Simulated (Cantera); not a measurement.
Input: 1 mol SiC, 0.13 mol CO2, 470 mol N2, equilibrated at 2000 K.

Cantera equilibrium calculation (NASA polynomials, part measured and part estimated; ideal gas, pure solids and liquids). Candidate condensed phases: C, Si, SiC, SiO2, Si2N2O, Si3N4; 34 gas species. Mutual solubility and eutectic melting of coexisting phases are not modelled. Rates play no part.

Task: Which condensed phases are stable at each of these points (P (Pa)): 0.100, 0.750, 5.60, 42, 320, 2400, 18000, 130000, 1000000?

Result: 
```
P (Pa)       condensed phases  Si condensed (%)
-------  --------------------  ----------------
0.100             C(graphite)               0.0
0.750             C(graphite)               0.0
5.60              C(graphite)               0.0
42                C(graphite)               0.0
320      C(graphite) + SiC(s)              60.6
2400                   SiC(s)              87.5
18000                  SiC(s)              91.6
130000      SiC(s) + Si3N4(s)              95.1
1000000     SiC(s) + Si3N4(s)              99.6
```

From 0.100 Pa to 42.0 Pa the condensed part is C(graphite). At 3.20 mbar the condensed part is C(graphite) + SiC(s). From 24.0 mbar to 0.180 bar the condensed part is SiC(s). From 1.30 bar to 10.0 bar the condensed part is SiC(s) + Si3N4(s).
